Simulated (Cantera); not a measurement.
What does this Cantera script print?

```python
import numpy as np
import cantera as ct

gas_names = """
    C CF CF2 CF3 CF4 C2 C2F2 C2F4 C3 C4 C5 F F2
""".split()
cond_names = """
    C(gr)
""".split()


def load(file, names, dense=False):
    # The tables refer to 1 bar. Condensed volumes are neglected.
    table = {s.name: s for s in ct.Species.list_from_file(file)}
    out = []
    for n in names:
        d = dict(table[n].input_data)
        d["thermo"] = dict(d["thermo"], **{"reference-pressure": 1e5})
        if dense:
            d["equation-of-state"] = {"model": "constant-volume", "density": "1e6 g/cm^3"}
        out.append(ct.Species.from_dict(d))
    return out


gas = ct.Solution(thermo="ideal-gas", species=load("nasa_gas.yaml", gas_names))
cond = {s.name: ct.Solution(thermo="fixed-stoichiometry", species=[s], name=s.name)
        for s in load("nasa_condensed.yaml", cond_names, dense=True)}
atoms = {
    'CF4': {'C': 1, 'F': 4},
    'F2': {'F': 2},
}
top_T = {'C(gr)': 4500}  # K; cautious upper limits of use, not melting points


def equilibrate(T, P, feed):
    n = {}
    for name, mol in feed.items():
        for a, k in atoms[name].items():
            n[a] = n.get(a, 0.0) + k * mol
    gas.TPX = T, P, n
    mass = sum(n.values()) * gas.mean_molecular_weight
    gas.equilibrate("TP")
    valid = [c for c in cond.values() if c.min_temp <= T <= top_T.get(c.name, c.max_temp)]
    mix = ct.Mixture([(gas, mass / gas.mean_molecular_weight)] + [(c, 0.0) for c in valid])
    mix.T, mix.P = T, P
    mix.equilibrate("TP", solver="vcs", rtol=1e-11, max_steps=5000)
    return mix


results = []
feed = {'CF4': 1, 'F2': 0.037}  # mol
P = 1333.22  # Pa
for T in [1948, 2048, 2148, 2248, 2348, 2448, 2548, 2648, 2748, 2848, 2948, 3048, 3148, 3248]:
    mix = equilibrate(T, P, feed)
    results.append((T, P, feed, dict(zip(mix.species_names, mix.species_moles))))

top = {s: max(r[3][s] / sum(r[3][g] for g in gas_names) for r in results) for s in gas_names}
cols = sorted((s for s in top if top[s] > 0.0001), key=lambda s: -top[s])[:8]
seen = [c for c in cond_names if any(r[3].get(c, 0) > 1e-12 for r in results)]
print("log10 of partial pressures in bar; condensed amounts in mol")
print(f"{'T/K':>10s}" + "".join(f"{s[:9]:>10s}" for s in cols + seen))
for T, P, feed, n in results:
    ng = sum(n[g] for g in gas_names)
    print(f"{T:10.4g}" + "".join(f"{np.log10(max(n[s] / ng * P / 1e5, 1e-99)):10.3f}" for s in cols)
          + "".join(f"{n.get(c, 0):10.4g}" for c in seen))
```

Output:

```
log10 of partial pressures in bar; condensed amounts in mol
       T/K       CF4         F       CF2        CF        C3         C       CF3        C2     C(gr)
      1948    -1.911    -2.996    -4.400    -8.042   -18.923   -13.614    -4.777   -17.401         0
      2048    -1.938    -2.831    -3.566    -6.690   -14.934   -11.704    -4.260   -14.378         0
      2148    -2.012    -2.579    -3.065    -5.819   -12.687   -10.428    -3.942   -12.549         0
      2248    -2.175    -2.338    -2.727    -5.157   -11.070    -9.409    -3.761   -11.170         0
      2348    -2.503    -2.161    -2.511    -4.600    -9.606    -8.481    -3.731    -9.918         0
      2448    -3.059    -2.075    -2.416    -4.114    -8.109    -7.578    -3.882    -8.667         0
      2548    -3.753    -2.049    -2.403    -3.689    -6.636    -6.714    -4.150    -7.451         0
      2648    -4.469    -2.037    -2.443    -3.337    -5.361    -5.945    -4.460    -6.385   0.01114
      2748    -5.199    -1.991    -2.615    -3.178    -4.784    -5.433    -4.849    -5.799    0.1821
      2848    -5.947    -1.966    -2.809    -3.048    -4.249    -4.957    -5.262    -5.255    0.2721
      2948    -6.705    -1.958    -3.022    -2.943    -3.751    -4.514    -5.693    -4.749    0.2149
      3048    -7.484    -1.960    -3.273    -2.887    -3.386    -4.133    -6.158    -4.342         0
      3148    -8.266    -1.951    -3.582    -2.921    -3.332    -3.872    -6.656    -4.153         0
      3248    -9.028    -1.946    -3.893    -2.968    -3.319    -3.639    -7.148    -4.001         0
```

Method: chemical equilibrium by Gibbs-energy minimisation in Cantera with the NASA 1993 tables (ideal gas, pure condensed phases). Gases not in the tables: C2F6 and larger saturated fluorocarbons.
